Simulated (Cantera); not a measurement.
Ti + C₃H₈ + N₂ (titanium nitride, carbide and oxide coatings)

Charge: 1 mol Ti, 0.85 mol C₃H₈, 18 mol N₂, at 0.133 bar.

Method: chemical equilibrium by Gibbs-energy minimisation in Cantera with the NASA 1993 tables (ideal gas, pure condensed phases). Candidate condensed phases: C, C₆H₆, C₇H₈, C₈H₁₈, Ti, TiC, TiN; 93 gas species. TiN, TiC: taken at fixed stoichiometry. Condensed phases not in the tables: solid solutions among these carbides, nitrides and lower oxides. Kinetics and transport are ignored.

```csv
T (K),x N₂,x H₂,x HCN,x H,x HNC,n C(graphite),n TiN(s),n TiC(s)
1573,0.837,0.162,0.000636,4.49e-5,1.35e-5,2.54,1.00,0
1598,0.837,0.162,0.000745,5.87e-5,1.69e-5,2.53,1.00,0
1623,0.837,0.162,0.000868,7.62e-5,2.12e-5,2.53,1.00,0
1648,0.837,0.162,0.00101,9.82e-5,2.63e-5,2.53,1.00,0
1673,0.837,0.162,0.00116,0.000126,3.24e-5,2.52,1.00,0
1698,0.840,0.158,0.00132,0.000157,3.93e-5,1.52,0,1.00
1723,0.840,0.158,0.00151,0.000198,4.79e-5,1.52,0,1.00
1748,0.840,0.158,0.00172,0.000249,5.79e-5,1.51,0,1.00
1773,0.840,0.158,0.00195,0.000309,6.98e-5,1.51,0,1.00
```
x: gas mole fraction; n: condensed amount in mol.

From 1573 K to 1673 K the condensed part is C(graphite) + TiN(s). From 1698 K to 1773 K the condensed part is C(graphite) + TiC(s).
